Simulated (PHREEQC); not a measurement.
Part of a PHREEQC output (ion-association model, phreeqc.dat) (species under 1e-09 mol/kgw left out):

```
Initial solution 1.

-----------------------------Solution composition------------------------------

	Elements           Molality       Moles

	Na                2.400e-01   2.400e-01
	S(6)              2.400e-01   2.400e-01

----------------------------Description of solution----------------------------

                                       pH  =   1.235      Charge balance
                                       pe  =   4.000
    Specific Conductance (µS/cm,  45°C)  = 58275
                        Density (g/cm³)  =   1.01047
                               Volume (L)  =   1.01815
                        Activity of water  =   0.991
                 Ionic strength (mol/kgw)  =   3.574e-01
                       Mass of water (kg)  =   1.000e+00
                 Total alkalinity (eq/kg)  =  -2.400e-01
                       Temperature (°C)  =  45.00
                  Electrical balance (eq)  =  -1.005e-11
 Percent error, 100*(Cat-|An|)/(Cat+|An|)  =  -0.00
                               Iterations  =   8
                                  Total H  = 1.112524e+02
                                  Total O  = 5.646622e+01

----------------------------Distribution of species----------------------------

                                               Log       Log       Log    mole V
   Species          Molality    Activity  Molality  Activity     Gamma  cm³/mol

   H+              7.553e-02   5.815e-02    -1.122    -1.235    -0.114      0.00
   H2O             5.551e+01   9.908e-01     1.744    -0.004     0.000     18.19
Na            2.400e-01
   Na+             2.232e-01   1.596e-01    -0.651    -0.797    -0.146     -0.02
   NaSO4-          1.684e-02   1.185e-02    -1.774    -1.926    -0.153     18.34
S(6)          2.400e-01
   HSO4-           1.645e-01   1.188e-01    -0.784    -0.925    -0.141     41.75
   SO4-2           5.869e-02   1.315e-02    -1.231    -1.881    -0.650     18.54
   NaSO4-          1.684e-02   1.185e-02    -1.774    -1.926    -0.153     18.34

------------------------------Saturation indices-------------------------------

  Phase               SI** log IAP   log K(318 K,   1 atm)

  H2(g)           -10.57    -13.70   -3.13  H2
  H2O(g)           -1.03     -0.00    1.03  H2O
  O2(g)           -55.93    -58.94   -3.01  O2

**For a gas, SI = log10(fugacity). Fugacity = pressure * phi / 1 atm.
  For ideal gases, phi = 1.
```

Q: What share of the S does its main species hold, and what mean charge does dissolved S carry?

A: HSO4- holds 69 % of the S; over all its species the charge per S is -1.24.

This is a speciation only: nothing precipitates in the calculation. Species that the database lacks are ignored. Constants without temperature data keep their 25 °C values here. Rows of some solids may be left out of the saturation table. The pe isn't typed and stays at its default of 4, so the indices of metals, sulfur and redox gases mean little. Solids whose constants lack an enthalpy keep their 25 °C log K in the table.
